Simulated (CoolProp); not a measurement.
The fluid at 518.86 K and 1.09 MPa is throttled through a valve to 0.418 MPa with no heat exchange. The same conditions are run with several fluids, on thermodynamics alone (safety and materials aside).

Values from CoolProp's reference Helmholtz-energy equation of state of each fluid (tetrahydrofuran: Fiedler 2023; methanol: de Reuck 1993; propylene: Lemmon 2013; 1-butene: Lemmon 2005; cyclohexane: Zhou 2014).

```
fluid            temperature change (K)  final density (kg/m³)
---------------  ----------------------  ---------------------
tetrahydrofuran                    -5.5                   7.30
methanol                           -7.6                   3.20
propylene                          -2.6                   4.14
1-butene                           -3.3                   5.57
cyclohexane                        -5.6                   8.64
```
